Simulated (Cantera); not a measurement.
Input (Python, Cantera) and output of one run.

```python
import numpy as np
import cantera as ct

gas_names = """
    C CF CF2 CF3 CF4 CH CHF3 CH2 CH2F2 CH3 CH3F CH4 C2 C2F2 C2F4 C2H C2HF C2H2,acetylene C2H2,vinylidene
    C2H3,vinyl C2H4 C2H5 C2H6 C3 C3H3,propargyl C3H4,allene C3H4,propyne C3H4,cyclo- C3H5,allyl
    C3H6,propylene C3H6,cyclo- C3H7,n-propyl C3H7,i-propyl C3H8 C4 C4H2 C4H4,1,3-cyclo- C4H6,butadiene
    C4H6,2-butyne C4H6,cyclo- C4H8,1-butene C4H8,cis2-buten C4H8,tr2-butene C4H8,isobutene C4H8,cyclo-
    C4H9,n-butyl C4H9,i-butyl C4H9,s-butyl C4H9,t-butyl C4H10,isobutane C4H10,n-butane C5 C5H6,1,3cyclo-
    C5H8,cyclo- C5H10,1-pentene C5H10,cyclo- C5H11,pentyl C5H11,t-pentyl C5H12,n-pentane C5H12,i-pentane
    CH3C(CH3)2CH3 C6H2 C6H5,phenyl C6H6 C6H10,cyclo- C6H12,1-hexene C6H12,cyclo- C6H13,n-hexyl
    C7H7,benzyl C7H8 C7H14,1-heptene C7H15,n-heptyl C7H16,n-heptane C8H8,styrene C8H10,ethylbenz
    C8H16,1-octene C8H17,n-octyl C8H18,isooctane C8H18,n-octane C9H19,n-nonyl C10H8,naphthale
    C10H21,n-decyl C12H9,o-bipheny C12H10,bipheny F F2 H HF H2 H2F2 H3F3 H4F4 H5F5 H6F6 H7F7
""".split()
cond_names = """
    C(gr) C6H6(L) C7H8(L) C8H18(L),n-octa
""".split()


def load(file, names, dense=False):
    # The tables refer to 1 bar. Condensed volumes are neglected.
    table = {s.name: s for s in ct.Species.list_from_file(file)}
    out = []
    for n in names:
        d = dict(table[n].input_data)
        d["thermo"] = dict(d["thermo"], **{"reference-pressure": 1e5})
        if dense:
            d["equation-of-state"] = {"model": "constant-volume", "density": "1e6 g/cm^3"}
        out.append(ct.Species.from_dict(d))
    return out


gas = ct.Solution(thermo="ideal-gas", species=load("nasa_gas.yaml", gas_names))
cond = {s.name: ct.Solution(thermo="fixed-stoichiometry", species=[s], name=s.name)
        for s in load("nasa_condensed.yaml", cond_names, dense=True)}
atoms = {
    'C2F6': {'C': 2, 'F': 6},
    'H2': {'H': 2},
    'CH4': {'C': 1, 'H': 4},
}
top_T = {'C(gr)': 4500}  # K; cautious upper limits of use, not melting points


def equilibrate(T, P, feed):
    n = {}
    for name, mol in feed.items():
        for a, k in atoms[name].items():
            n[a] = n.get(a, 0.0) + k * mol
    gas.TPX = T, P, n
    mass = sum(n.values()) * gas.mean_molecular_weight
    gas.equilibrate("TP")
    valid = [c for c in cond.values() if c.min_temp <= T <= top_T.get(c.name, c.max_temp)]
    mix = ct.Mixture([(gas, mass / gas.mean_molecular_weight)] + [(c, 0.0) for c in valid])
    mix.T, mix.P = T, P
    mix.equilibrate("TP", solver="vcs", rtol=1e-11, max_steps=5000)
    return mix


results = []
feed = {'C2F6': 1, 'H2': 0.14, 'CH4': 0.41}  # mol
T = 2550  # K
P = 900  # Pa
mix = equilibrate(T, P, feed)
results.append((T, P, feed, dict(zip(mix.species_names, mix.species_moles))))
x = sorted(zip(gas.X, gas.species_names), reverse=True)
print(f"T = {T:g} K  P = {P:g} Pa  gas = {mix.phase_moles(0):.4g} mol")
print("   x: " + "  ".join(f"{s} {v:.3e}" for v, s in x if v > 0.0001))
print("   condensed (mol): " + ("  ".join(f"{mix.phase(i).name} {mix.phase_moles(i):.4g}"
      for i in range(1, mix.n_phases) if mix.phase_moles(i) > 1e-12) or "none"))
```

Result:

```
T = 2550 K  P = 900 Pa  gas = 5.181 mol
   x: F 4.573e-01  HF 3.704e-01  CF2 1.519e-01  CF 1.736e-02  CF4 1.394e-03  CF3 1.238e-03  H 2.079e-04  C3 1.184e-04
   condensed (mol): C(gr) 1.517
```

Method: chemical equilibrium by Gibbs-energy minimisation in Cantera with the NASA 1993 tables (ideal gas, pure condensed phases). The feed counts by its element totals alone. Gases not in the tables: C2F6 and larger saturated fluorocarbons.
